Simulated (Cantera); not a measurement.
# Dilute partial oxidation

An isothermal, constant-pressure homogeneous reactor starts with 0.436 % CH₂O, 0.456 % O₂, 99.1 % N₂, equivalence ratio 0.96, at 1150 K and 1.01 bar.

Computed with Cantera and GRI-Mech 3.0 (53 species, 325 reactions).

```csv
t (s),x CH₂O,x O₂,x H₂O₂,x C₂H₄,x CH₂CO
3.00e-6,0.00436,0.00456,5.36e-12,<1e-12,<1e-12
2.01e-5,0.00436,0.00456,3.08e-10,<1e-12,<1e-12
0.000134,0.00436,0.00456,1.54e-8,<1e-12,<1e-12
0.000896,0.00435,0.00456,7.09e-7,<1e-12,<1e-12
0.00599,0.000650,0.00370,2.69e-5,<1e-12,1.97e-10
0.0401,2.24e-12,0.000485,2.97e-8,<1e-12,<1e-12
0.268,<1e-12,0.000214,3.51e-9,<1e-12,<1e-12
1.79,<1e-12,0.000198,1.60e-10,<1e-12,<1e-12
12.0,<1e-12,0.000198,1.17e-11,<1e-12,<1e-12
80.0,<1e-12,0.000198,1.58e-12,<1e-12,<1e-12
```
x: mole fraction; the columns are a selection and need not sum to one.

Equilibrium at this temperature and pressure: CH₂O <1e-12, O₂ 0.000196, H₂O₂ <1e-12, C₂H₄ <1e-12, CH₂CO <1e-12 (gas phase only).
